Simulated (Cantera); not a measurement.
**Dilute partial oxidation**

An isothermal, constant-pressure homogeneous reactor starts with C₂H₆ : O₂ : N₂ = 0.015 : 0.02 : 1 (molar parts), equivalence ratio 2.6, at 1275 K and 5.00 bar.

Cantera simulation using GRI-Mech 3.0 (53 species, 325 reactions); the numbers are that mechanism's predictions, not measurements. The temperature is held fixed by assumption; the heat of reaction is taken as removed at once.

```
t (s)       x C₂H₆      x O₂      x NO       x O     x H₂O
--------  --------  --------  --------  --------  --------
1.00e-6     0.0145    0.0193    <1e-12  2.31e-11  1.65e-10
6.77e-6     0.0145    0.0193    <1e-12  4.55e-10   1.72e-8
4.59e-5     0.0145    0.0193    <1e-12   8.62e-9   2.95e-6
0.000311    0.0125    0.0187  1.93e-12   1.61e-7  0.000703
0.00210   0.000223   0.00338   2.39e-9   2.29e-7    0.0146
0.0143     4.32e-5  0.000506   1.36e-9   6.89e-9    0.0165
0.0965     9.66e-6   7.52e-5  9.17e-10  1.91e-10    0.0166
0.654      3.01e-6   4.87e-6  6.36e-10  3.50e-12    0.0165
4.43       2.48e-6  2.05e-10  1.37e-10    <1e-12    0.0160
30.0       2.54e-6    <1e-12    <1e-12    <1e-12    0.0139
```
x: mole fraction; the columns are a selection and need not sum to one.

Equilibrium at this temperature and pressure: C₂H₆ <1e-12, O₂ <1e-12, NO 3.66e-12, O <1e-12, H₂O 0.00652 (gas phase only).
